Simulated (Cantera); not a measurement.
Input (Python, Cantera):

```python
import numpy as np
import cantera as ct

gas = ct.Solution("gri30.yaml")
gas.TPX = 300, 120000, {'CH4': 1, 'O2': 1.54, 'N2': 5.78, 'CO2': 0.36}
inlet = ct.Reservoir(gas, clone=True)
gas.equilibrate("HP")  # start burning
reactor = ct.IdealGasConstPressureReactor(gas, energy="on", clone=False)
exhaust = ct.Reservoir(gas, clone=True)
tau = [0.33, 0.13, 0.055, 0.023, 0.0094, 0.0039, 0.0016, 0.00066, 0.00027, 0.00011, 4.7e-05, 1.9e-05, 7.9e-06][0]
for a, b in ((inlet, reactor), (reactor, exhaust)):
    ct.MassFlowController(a, b, mdot=lambda t: reactor.mass / tau)
net = ct.ReactorNet([reactor])
show = ['CH4', 'O2', 'C2H4', 'CH2O', 'H2O2', 'C2H6']

rows = []
print(f"{'tau/s':>10s}{'T/K':>9s}" + "".join(f"{s:>11s}" for s in show))
for tau in [0.33, 0.13, 0.055, 0.023, 0.0094, 0.0039, 0.0016, 0.00066, 0.00027, 0.00011, 4.7e-05, 1.9e-05, 7.9e-06]:
    net.initial_time = 0.0
    net.advance(30 * tau)
    before = gas.X
    net.advance(40 * tau)
    drift = np.max(np.abs(gas.X - before) / (gas.X + 1e-9))
    rows.append([gas.T, *gas[show].X, drift])
    print(f"{tau:10.3e}{gas.T:9.1f}" + "".join(f"{x:11.3e}" for x in gas[show].X))
```

Output:

```
     tau/s      T/K        CH4         O2       C2H4       CH2O       H2O2       C2H6
 3.300e-01   1961.5  5.744e-05  6.929e-05  4.770e-08  1.140e-06  2.834e-09  3.376e-09
 1.300e-01   1958.8  7.718e-05  1.296e-04  1.141e-07  2.071e-06  5.275e-09  8.527e-09
 5.500e-02   1955.0  9.619e-05  2.259e-04  2.227e-07  3.446e-06  9.545e-09  1.728e-08
 2.300e-02   1949.2  1.219e-04  3.950e-04  4.148e-07  5.681e-06  1.705e-08  3.294e-08
 9.400e-03   1940.5  1.697e-04  7.114e-04  8.294e-07  9.654e-06  2.935e-08  6.701e-08
 3.900e-03   1928.1  2.676e-04  1.309e-03  1.913e-06  1.707e-05  4.746e-08  1.589e-07
 1.600e-03   1908.7  4.999e-04  2.581e-03  5.712e-06  3.303e-05  7.614e-08  5.087e-07
 6.600e-04   1869.0  1.239e-03  6.023e-03  2.741e-05  7.593e-05  1.426e-07  3.012e-06
 2.700e-04    300.0  1.152e-01  1.774e-01 -3.586e-17 -2.135e-17 -1.436e-19 -3.709e-17
 1.100e-04    300.0  1.152e-01  1.774e-01  3.421e-21  2.037e-21  1.370e-23  3.538e-21
 4.700e-05    300.0  1.152e-01  1.774e-01  2.161e-22  1.287e-22  8.651e-25  2.235e-22
 1.900e-05    300.0  1.152e-01  1.774e-01  1.365e-23  8.127e-24  5.465e-26  1.412e-23
 7.900e-06    300.0  1.152e-01  1.774e-01  8.621e-25  5.134e-25  3.452e-27  8.917e-25
```

Computed with Cantera and GRI-Mech 3.0 (53 species, 325 reactions).
